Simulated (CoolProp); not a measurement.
CHF3 (R23) at 298.15 K and 8.73 MPa is throttled through a valve to 3.4 MPa with no heat exchange. Each further row changes one setting.

Computed with CoolProp (reference Helmholtz-energy equation of state, Penoncello 2003).

```csv
case,temperature change (K),final phase,final density (kg/m³)
as stated,?,"two-phase, vapour fraction 0.129",?
outlet pressure 1.02 MPa,?,"two-phase, vapour fraction 0.446",93.5
outlet pressure 4.42 MPa,-6.1,?,865
```

Problem. Fill in the missing entries.

Solution. 
- as stated, temperature change (K): -13.1
- as stated, final density (kg/m³): 607
- outlet pressure 1.02 MPa, temperature change (K): -54.6
- outlet pressure 4.42 MPa, final phase: liquid
